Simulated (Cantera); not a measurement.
Predominance diagram of Li at 1650 K against the partial pressures of O₂ and Cl₂ (log10, bar). Cantera with NASA thermochemical tables; ideal gases at 1 bar, condensed phases pure. Candidates: Li(l), LiCl(l), Li₂O(s). Only these pure phases compete in this equilibrium. Not in the tables: the peroxide.

```
log p(Cl₂) \ log p(O₂)
        columns: -17, -16.1, -15.2, -14.3, -13.4, -12.5, -11.6, -10.7, -9.8, -8.9, -8.1, -7.2, -6.3, -5.4, -4.5, -3.6, -2.7, -1.8, -0.9, 0
      0  A A A A A A A A A A A A A A A A A A A A
   -1.1  A A A A A A A A A A A A A A A A A A A A
   -2.2  A A A A A A A A A A A A A A A A A A A A
   -3.2  A A A A A A A A A A A A A A A A A A A A
   -4.3  A A A A A A A A A A A A A A A A A A A A
   -5.4  A A A A A A A A A A A A A A A A A A A A
   -6.5  A A A A A A A A A A A A A A A A A A A A
   -7.5  A A A A A A A A A A A A A A A A A A B B
   -8.6  A A A A A A A A A A A A A A A B B B B B
   -9.7  A A A A A A A A A A A A A B B B B B B B
  -10.8  A A A A A A A A A A A B B B B B B B B B
  -11.8  A A A A A A A A B B B B B B B B B B B B
  -12.9  A A A A A A B B B B B B B B B B B B B B
    -14  A A A B B B B B B B B B B B B B B B B B
```

A: LiCl(l); B: Li₂O(s).
